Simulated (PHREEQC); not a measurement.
Part of a PHREEQC output (ion-association model, wateq4f.dat) (species under 1e-09 mol/kgw left out):

```
Initial solution 1.

-----------------------------Solution composition------------------------------

	Elements           Molality       Moles

	Ni                4.000e-05   4.000e-05
	P                 1.200e-03   1.200e-03
	S(6)              3.040e-03   3.040e-03

----------------------------Description of solution----------------------------

                                       pH  =   2.348      Charge balance
                                       pe  =   4.000
                        Activity of water  =   1.000
                 Ionic strength (mol/kgw)  =   6.314e-03
                       Mass of water (kg)  =   1.000e+00
                 Total alkalinity (eq/kg)  =  -7.200e-03
                       Temperature (°C)  =  78.00
                  Electrical balance (eq)  =  -3.513e-17
 Percent error, 100*(Cat-|An|)/(Cat+|An|)  =  -0.00
                               Iterations  =   9
                                  Total H  = 1.110220e+02
                                  Total O  = 5.552318e+01

----------------------------Distribution of species----------------------------

                                               Log       Log       Log    mole V
   Species          Molality    Activity  Molality  Activity     Gamma  cm³/mol

   H+              4.885e-03   4.492e-03    -2.311    -2.348    -0.036      0.00
   H2O             5.551e+01   9.998e-01     1.744    -0.000     0.000     18.52
Ni            4.000e-05
   Ni+2            3.386e-05   2.326e-05    -4.470    -4.633    -0.163     (0)
   NiSO4           6.135e-06   6.144e-06    -5.212    -5.212     0.001     (0)
P             1.200e-03
   H3PO4           6.092e-04   6.101e-04    -3.215    -3.215     0.001     (0)
   H2PO4-          5.908e-04   5.394e-04    -3.229    -3.268    -0.039     (0)
   HPO4-2          1.385e-08   9.594e-09    -7.859    -8.018    -0.159     (0)
S(6)          3.040e-03
   HSO4-           1.706e-03   1.555e-03    -2.768    -2.808    -0.040     (0)
   SO4-2           1.328e-03   9.196e-04    -2.877    -3.036    -0.160     (0)
   NiSO4           6.135e-06   6.144e-06    -5.212    -5.212     0.001     (0)

------------------------------Saturation indices-------------------------------

  Phase               SI** log IAP   log K(351 K,   1 atm)

  Bunsenite        -9.74      0.06    9.80  NiO
  H2(g)           -12.70    -16.04   -3.34  H2
  H2O(g)           -0.35     -0.00    0.35  H2O
  Morenosite       -5.64     -7.67   -2.03  NiSO4:7H2O
  Ni(OH)2         -14.11      0.06   14.17  Ni(OH)2
  Ni3(PO4)2       -17.85    -49.15  -31.30  Ni3(PO4)2
  Ni4(OH)6SO4     -39.48     -7.48   32.00  Ni4(OH)6SO4
  O2(g)           -42.68    -45.78   -3.10  O2
  Retgersite       -5.75     -7.67   -1.92  NiSO4:6H2O

**For a gas, SI = log10(fugacity). Fugacity = pressure * phi / 1 atm.
  For ideal gases, phi = 1.
```

### Question
What share of the Ni does its main species hold, and what mean charge does dissolved Ni carry?

### Answer
Ni+2 holds 85 % of the Ni; over all its species the charge per Ni is 1.69.

This is a speciation only: nothing precipitates in the calculation. Complexes and solids missing from the database can't appear. H3PO4, which wateq4f.dat lacks, is added to it with the constant of phreeqc.dat. Constants without temperature data keep their 25 °C values here. The database has no phosphate complexes of Ni. Rows of some solids may be left out of the saturation table. The pe isn't typed and stays at its default of 4, so the indices of metals, sulfur and redox gases mean little. Solids whose constants lack an enthalpy keep their 25 °C log K in the table.
